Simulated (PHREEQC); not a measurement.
Predominance of Ag at 25 °C: total Ag 0.002 mol/kgw, in an inert sodium salt; pH is set by adding NaOH or an inert acid, and the ionic strength runs from 0.0090 to 0.14 mol/kgw over the map. No CO2 enters from the air. The second axis is pe, inside the stability field of water, with full redox equilibrium. Only these solids could form: Ag2O, AgMetal.  Each point names the form that holds most of the Ag.

Computed with PHREEQC (ion-association model, wateq4f.dat).

Which form predominates at each of these points? (1) pH 7, pe 12 (Eh 0.71 V); (2) pH 9, pe -4 (Eh -0.24 V); (3) pH 2, pe 13 (Eh 0.77 V); (4) pH 3, pe -1 (Eh -0.06 V).

(1) Ag+; (2) AgMetal (solid); (3) Ag+; (4) AgMetal (solid).

Phases and species missing from the database can't appear, and slow reactions may keep a real system off this map.
